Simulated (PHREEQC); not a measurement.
A solution holds 0.028 mol H2SO4 and 0.14 mol Fe2(SO4)3 per kg of water, at 25 °C. Closed to the air; pH follows from the charge balance.

Computed with PHREEQC (ion-association model, wateq4f.dat).

Question: Give the saturation index SI = log(IAP/K) of Goethite (FeOOH), Fe(OH)3(a) (Fe(OH)3), Hematite (Fe2O3), before anything precipitates. Which could form?

Answer: Goethite +3.62; Fe(OH)3(a) -2.27; Hematite +9.25. Supersaturated: Goethite, Hematite. (pH 1.94.)

A positive SI says that a solid can form, not how fast.
